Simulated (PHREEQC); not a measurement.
Predominance of Cd at 25 °C: total Cd 6e-05 mol/kgw, in an inert sodium salt; pH is set by adding NaOH or an inert acid, and the ionic strength runs from 0.10 to 0.49 mol/kgw over the map. No CO2 enters from the air. The second axis is log10 of total C(4) in mol/kgw; Cd is present as Cd, under 0.21 atm of O2. Solids allowed: Cd(OH)2, Otavite. Others were left out.  Each point names the form that holds most of the Cd.

Model: ion-association model, wateq4f.dat, run in PHREEQC.

```
log total C(4) | pH from 2 to 12 in steps of 0.83
    -1 | 1  1  1  1  1  2  2  2  2  2  2  2  3
 -1.42 | 1  1  1  1  1  2  2  2  2  2  2  2  3
 -1.83 | 1  1  1  1  1  2  2  2  2  2  2  2  3
 -2.25 | 1  1  1  1  1  2  2  2  2  2  2  2  3
 -2.67 | 1  1  1  1  1  1  2  2  2  2  2  2  3
 -3.08 | 1  1  1  1  1  1  2  2  2  2  2  3  3
  -3.5 | 1  1  1  1  1  1  2  2  2  2  2  3  3
 -3.92 | 1  1  1  1  1  1  1  2  2  2  2  3  3
 -4.33 | 1  1  1  1  1  1  1  1  2  2  3  3  3
 -4.75 | 1  1  1  1  1  1  1  1  1  3  3  3  3
 -5.17 | 1  1  1  1  1  1  1  1  1  3  3  3  3
 -5.58 | 1  1  1  1  1  1  1  1  1  3  3  3  3
    -6 | 1  1  1  1  1  1  1  1  1  3  3  3  3
```

Key: 1 = Cd+2, 2 = Otavite (solid), 3 = Cd(OH)2 (solid).

Phases and species missing from the database can't appear, and slow reactions may keep a real system off this map.
